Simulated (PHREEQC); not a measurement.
Part of a PHREEQC output (ion-association model, wateq4f.dat) (species under 1e-09 mol/kgw left out):

```
Initial solution 1.

-----------------------------Solution composition------------------------------

	Elements           Molality       Moles

	Ag                1.000e-02   1.000e-02
	F                 1.000e-02   1.000e-02

----------------------------Description of solution----------------------------

                                       pH  =   7.436      Charge balance
                                       pe  =   4.000
                        Activity of water  =   1.000
                 Ionic strength (mol/kgw)  =   9.821e-03
                       Mass of water (kg)  =   1.000e+00
                 Total alkalinity (eq/kg)  =  -1.600e-12
                       Temperature (°C)  =  25.00
                  Electrical balance (eq)  =  -3.108e-11
 Percent error, 100*(Cat-|An|)/(Cat+|An|)  =  -0.00
                               Iterations  =   3
                                  Total H  = 1.110124e+02
                                  Total O  = 5.550622e+01

----------------------------Distribution of species----------------------------

                                               Log       Log       Log    mole V
   Species          Molality    Activity  Molality  Activity     Gamma  cm³/mol

   OH-             3.029e-07   2.728e-07    -6.519    -6.564    -0.045     (0)
   H+              4.013e-08   3.668e-08    -7.397    -7.436    -0.039      0.00
   H2O             5.551e+01   9.997e-01     1.744    -0.000     0.000     18.07
Ag            1.000e-02
   Ag+             9.821e-03   8.864e-03    -2.008    -2.052    -0.044     (0)
   AgF             1.792e-04   1.796e-04    -3.747    -3.746     0.001     (0)
   AgOH            2.411e-07   2.416e-07    -6.618    -6.617     0.001     (0)
F             1.000e-02
   F-              9.820e-03   8.846e-03    -2.008    -2.053    -0.045     (0)
   AgF             1.792e-04   1.796e-04    -3.747    -3.746     0.001     (0)
   HF              4.855e-07   4.866e-07    -6.314    -6.313     0.001     (0)
   HF2-            1.833e-08   1.652e-08    -7.737    -7.782    -0.045     (0)

------------------------------Saturation indices-------------------------------

  Phase               SI** log IAP   log K(298 K,   1 atm)

  Ag2O             -1.81     10.77   12.58  Ag2O
  AgF:4H2O         -4.66     -4.11    0.55  AgF:4H2O
  AgMetal           7.46     -6.05  -13.51  Ag
  H2(g)           -22.87    -26.02   -3.15  H2
  H2O(g)           -1.51     -0.00    1.51  H2O
  O2(g)           -37.45    -40.34   -2.89  O2

**For a gas, SI = log10(fugacity). Fugacity = pressure * phi / 1 atm.
  For ideal gases, phi = 1.
```

Question: What share of the Ag does its main species hold, and what mean charge does dissolved Ag carry?

Answer: Ag+ holds 98 % of the Ag; over all its species the charge per Ag is 0.98.

Precipitation was switched off in this run. Rows of some solids may be left out of the saturation table. The pe isn't typed and stays at its default of 4, so the indices of metals, sulfur and redox gases mean little.
